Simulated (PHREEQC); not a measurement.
PHREEQC input (ion-association model, phreeqc.dat):

```
SOLUTION 1
  temp 25
  units mol/kgw
  pH 7 charge
  Cl 0.00284
  Mg 0.00142
  S(6) 0.0112
  N(-3) 0.0112
END
```

Output (species under 1e-08 mol/kgw left out):

```
Initial solution 1.

-----------------------------Solution composition------------------------------

	Elements           Molality       Moles

	Cl                2.840e-03   2.840e-03
	Mg                1.420e-03   1.420e-03
	N(-3)             1.120e-02   1.120e-02
	S(6)              1.120e-02   1.120e-02

----------------------------Description of solution----------------------------

                                       pH  =   2.149      Charge balance
                                       pe  =   4.000
    Specific Conductance (µS/cm,  25°C)  = 4579
                        Density (g/cm³)  =   0.99799
                               Volume (L)  =   1.00344
                        Activity of water  =   0.999
                 Ionic strength (mol/kgw)  =   2.878e-02
                       Mass of water (kg)  =   1.000e+00
                 Total alkalinity (eq/kg)  =  -1.120e-02
                       Temperature (°C)  =  25.00
                  Electrical balance (eq)  =   4.823e-16
 Percent error, 100*(Cat-|An|)/(Cat+|An|)  =   0.00
                               Iterations  =  10
                                  Total H  = 1.110684e+02
                                  Total O  = 5.555102e+01

----------------------------Distribution of species----------------------------

                                               Log       Log       Log    mole V
   Species          Molality    Activity  Molality  Activity     Gamma  cm³/mol

   H+              8.111e-03   7.103e-03    -2.091    -2.149    -0.058      0.00
   H2O             5.551e+01   9.994e-01     1.744    -0.000     0.000     18.07
Cl            2.840e-03
   Cl-             2.840e-03   2.409e-03    -2.547    -2.618    -0.071     18.20
Mg            1.420e-03
   Mg+2            9.538e-04   5.252e-04    -3.021    -3.280    -0.259    -21.43
   MgSO4           4.662e-04   4.693e-04    -3.331    -3.329     0.003      5.84
N(-3)         1.120e-02
   NH4+            1.068e-02   8.969e-03    -1.971    -2.047    -0.076     18.07
   NH4SO4-         5.169e-04   4.404e-04    -3.287    -3.356    -0.070     37.81
S(6)          1.120e-02
   SO4-2           7.128e-03   3.812e-03    -2.147    -2.419    -0.272     15.03
   HSO4-           3.089e-03   2.632e-03    -2.510    -2.580    -0.070     40.40
   NH4SO4-         5.169e-04   4.404e-04    -3.287    -3.356    -0.070     37.81
   MgSO4           4.662e-04   4.693e-04    -3.331    -3.329     0.003      5.84

------------------------------Saturation indices-------------------------------

  Phase               SI** log IAP   log K(298 K,   1 atm)

  H2(g)           -12.35    -15.45   -3.10  H2
  H2O(g)           -1.50     -0.00    1.50  H2O
  NH3(g)          -10.94     -9.14    1.80  NH3
  O2(g)           -58.59    -61.49   -2.89  O2

**For a gas, SI = log10(fugacity). Fugacity = pressure * phi / 1 atm.
  For ideal gases, phi = 1.
```

No solid was allowed to form. Species that the database lacks are ignored. Rows of some solids may be left out of the saturation table. The pe isn't typed and stays at its default of 4, so the indices of metals, sulfur and redox gases mean little.
